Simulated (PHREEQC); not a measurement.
Part of a PHREEQC output (ion-association model, wateq4f.dat) (species under 1e-09 mol/kgw left out):

```
Initial solution 1.

-----------------------------Solution composition------------------------------

	Elements           Molality       Moles

	F                 2.203e-01   2.203e-01
	N(-3)             8.400e-05   8.400e-05
	P                 4.200e-02   4.200e-02
	S(6)              6.500e-03   6.500e-03
	Si                4.200e-05   4.200e-05

----------------------------Description of solution----------------------------

                                       pH  =   1.628      Charge balance
                                       pe  =   4.000
                        Activity of water  =   0.996
                 Ionic strength (mol/kgw)  =   2.986e-02
                       Mass of water (kg)  =   1.000e+00
                 Total alkalinity (eq/kg)  =  -2.752e-01
                       Temperature (°C)  =  20.00
                  Electrical balance (eq)  =   3.402e-17
 Percent error, 100*(Cat-|An|)/(Cat+|An|)  =   0.00
                               Iterations  =  20
                                  Total H  = 1.113718e+02
                                  Total O  = 5.570022e+01

----------------------------Distribution of species----------------------------

                                               Log       Log       Log    mole V
   Species          Molality    Activity  Molality  Activity     Gamma  cm³/mol

   H+              2.689e-02   2.354e-02    -1.570    -1.628    -0.058      0.00
   H2O             5.551e+01   9.958e-01     1.744    -0.002     0.000     18.05
F             2.203e-01
   HF              1.205e-01   1.213e-01    -0.919    -0.916     0.003     (0)
   H2F2            4.554e-02   4.585e-02    -1.342    -1.339     0.003     (0)
   F-              4.445e-03   3.758e-03    -2.352    -2.425    -0.073     (0)
   HF2-            1.984e-03   1.678e-03    -2.702    -2.775    -0.073     (0)
   SiF6-2          4.200e-05   2.243e-05    -4.377    -4.649    -0.272     (0)
N(-3)         8.400e-05
   NH4+            8.240e-05   7.014e-05    -4.084    -4.154    -0.070     (0)
   NH4SO4-         1.600e-06   1.368e-06    -5.796    -5.864    -0.068     (0)
P             4.200e-02
   H3PO4           3.088e-02   3.109e-02    -1.510    -1.507     0.003     (0)
   H2PO4-          1.112e-02   9.532e-03    -1.954    -2.021    -0.067     (0)
   HPO4-2          4.576e-08   2.444e-08    -7.339    -7.612    -0.272     (0)
S(6)          6.500e-03
   HSO4-           3.655e-03   3.114e-03    -2.437    -2.507    -0.070     (0)
   SO4-2           2.843e-03   1.514e-03    -2.546    -2.820    -0.274     (0)
   NH4SO4-         1.600e-06   1.368e-06    -5.796    -5.864    -0.068     (0)
Si            4.200e-05
   SiF6-2          4.200e-05   2.243e-05    -4.377    -4.649    -0.272     (0)

------------------------------Saturation indices-------------------------------

  Phase               SI** log IAP   log K(293 K,   1 atm)

  Chalcedony      -10.36    -13.97   -3.61  SiO2
  Cristobalite    -10.32    -13.97   -3.66  SiO2
  H2(g)           -11.26    -14.38   -3.13  H2
  H2O(g)           -1.64     -0.00    1.64  H2O
  NH3(g)          -13.80    -11.93    1.87  NH3
  O2(g)           -62.40    -65.26   -2.85  O2
  Quartz           -9.92    -13.97   -4.06  SiO2
  Silicagel       -10.90    -13.97   -3.07  SiO2
  SiO2(a)         -11.22    -13.97   -2.75  SiO2

**For a gas, SI = log10(fugacity). Fugacity = pressure * phi / 1 atm.
  For ideal gases, phi = 1.
```

What share of the S does its main species hold, and what mean charge does dissolved S carry?

HSO4- holds 56 % of the S; over all its species the charge per S is -1.44.

Precipitation was switched off in this run. wateq4f.dat counts part of the HF as a dimer, H2F2, which phreeqc.dat doesn't know; its constant is uncertain. H3PO4, which wateq4f.dat lacks, is added to it with the constant of phreeqc.dat. SiF6-2 is the database's only silicon fluoride. Rows of some solids may be left out of the saturation table. The pe isn't typed and stays at its default of 4, so the indices of metals, sulfur and redox gases mean little.
